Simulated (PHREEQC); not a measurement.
**Arsenic or selenium liquor: an equilibrium model**

Solution (25 °C): 1.5 mmol/kgw H3AsO3, 0.82 mmol/kgw NaOH and 85.8 mmol/kgw NaCl. Closed to the air; pH follows from the charge balance.

All values are PHREEQC results (ion-association model, wateq4f.dat), not measurements.

This is a speciation only: nothing precipitates in the calculation.

Question: What pH does the model give?

Answer: pH 9.10.

Question: In which forms is As present?

Answer: H2AsO3- 54 %, H3AsO3 46 % of the As.

Complexes and solids missing from the database can't appear.
